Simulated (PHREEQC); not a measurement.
0.063 g of hydrous ferric oxide (600 m²/g; 0.2 weak and 0.005 strong sites per Fe, Dzombak-Morel constants, diffuse double layer) in 1 kg of water with 0.3 mol/kgw of an inert sodium salt and 3e-05 mol/kgw PbCl2 and 0.00018 mol/kgw NaH2PO4, at 25 °C; the pH is set by adding NaOH or the inert anion's acid. Oxygen is held at 0.21 atm. No CO2 enters from the air. Nothing may precipitate in this run.

Equilibrium calculation in PHREEQC: ion-association model, wateq4f.dat.

| pH | Pb sorbed (%) | P sorbed (%) | surface charge σ (C/m²) | surface potential ψ (mV) |
|---|---|---|---|---|
| 4 | 7.6 | 66.3 | 0.050 | 37 |
| 4.5 | 11.2 | 64.6 | 0.039 | 30 |
| 5 | 12.5 | 61.8 | 0.025 | 20 |
| 5.5 | 19.9 | 57.7 | 0.009 | 8 |
| 6 | 55.3 | 52.1 | -0.003 | -3 |
| 6.5 | 91.0 | 46.8 | -0.015 | -12 |
| 7 | 99.0 | 42.2 | -0.026 | -20 |
| 7.5 | 99.9 | 36.6 | -0.035 | -26 |
| 8 | 100.0 | 29.0 | -0.043 | -32 |
| 8.5 | 100.0 | 21.0 | -0.051 | -38 |
| 9 | 100.0 | 14.0 | -0.060 | -43 |
| 9.5 | 100.0 | 7.5 | -0.072 | -49 |
| 10 | 100.0 | 2.6 | -0.093 | -60 |
| 10.5 | 100.0 | 0.6 | -0.126 | -73 |
| 11 | 99.8 | 0.1 | -0.162 | -85 |
| 11.5 | 96.4 | 0.0 | -0.195 | -94 |
| 12 | 58.6 | 0.0 | -0.263 | -108 |

Along this series the solution becomes supersaturated in solids that the run did not let form, among them Pb(OH)2, Clpyromorphite, Hxypyromorphite. H3PO4, which wateq4f.dat lacks, is added to it with the constant of phreeqc.dat. The database has no phosphate complexes of Pb.
